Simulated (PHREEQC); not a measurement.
2.4 mol of Quartz (SiO2) reacts with 1 kg of water at 60 °C by the database's rate law, with 0.8 m² per mol, salt factor 1. O2 is buffered at 0.21 atm. The system is closed to CO2. Nothing may precipitate in this run.

Model: ion-association model, phreeqc.dat, run in PHREEQC.

Question: Predict dissolved Si (mol/kgw), SI of Quartz at time (s) = 318000, 505000, 1270000, 3.18e7.

Answer: 
```tsv
time (s)	dissolved Si (mol/kgw)	SI of Quartz
318000	5.62e-7	-2.73
505000	8.91e-7	-2.53
1270000	2.24e-6	-2.13
3.18e7	5.13e-5	-0.77
```

Complexes and solids missing from the database can't appear. At this temperature some constants are extrapolated from 25 °C, and those without enthalpy data are left unchanged.
